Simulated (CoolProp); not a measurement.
A simple Rankine cycle with 1-butene: condensing at 325.15 K, boiler at 2.99 MPa, turbine inlet 524 K, turbine efficiency 0.8, pump efficiency 0.8, no recuperator. Each further row changes one setting.

Model: reference Helmholtz-energy equation of state, Lemmon 2005, in CoolProp. It is a short technical equation, of lower accuracy than the large ones.

```tsv
case	thermal efficiency (%)	net work (kJ/kg)	heat in (kJ/kg)	turbine exit temperature (K)	volume ratio over the turbine
as stated	11.2	79.2	710	475.2	4.79
condensing temperature 317.15 K	12.3	89.9	730	469.6	5.85
boiler pressure 2.09 MPa	8.9	64.2	724	487.8	3.30
turbine efficiency 0.7	9.7	68.6	710	479.9	4.84
```
